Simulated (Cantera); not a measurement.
Feed: 1 mol CH3SiCl3, 0.021 mol C3H8, 140 mol H2, 0.036 mol CH4.

Method: chemical equilibrium by Gibbs-energy minimisation in Cantera with the NASA 1993 tables (ideal gas, pure condensed phases). Candidate condensed phases: C, C6H6, C7H8, C8H18, Si, SiC; 109 gas species. The feed counts by its element totals alone. The tables' values for SiCl3 are old estimates. The numbers say what is thermodynamically allowed, not how fast it happens.

Stable condensed phases, one row left out:

```
T in K \ P in Pa
            100    240    560   1300   3200   7500  18000  42000 100000
   2350       A      A      A      A      A      B      B      B      B
   2250       C      C      A      A      B      B      B      B      B
   2050       D      D      B      B      B      B      B      B      B
   1950       D      D      B      B      B      B      B      B      B
   1850       D      D      D      D      D      D      D      B      B
   1750       D      D      D      D      D      D      D      D      B
   1650       D      D      D      D      D      D      D      D      B
   1550       D      D      D      D      D      D      D      B      B
   1450       D      D      D      D      D      D      D      B      B
   1350       D      D      D      D      D      D      B      B      B
   1250       D      D      D      D      D      B      B      B      B
   1150       D      D      D      D      B      B      B      B      B
   1050       D      D      D      B      B      B      B      B      B
```

A: gas only; B: SiC; C: C; D: C + SiC.

Problem. Give the row for 2150 K.

Solution. 100: C; 240: C; 560: C + SiC; 1300: SiC; 3200: SiC; 7500: SiC; 18000: SiC; 42000: SiC; 100000: SiC.
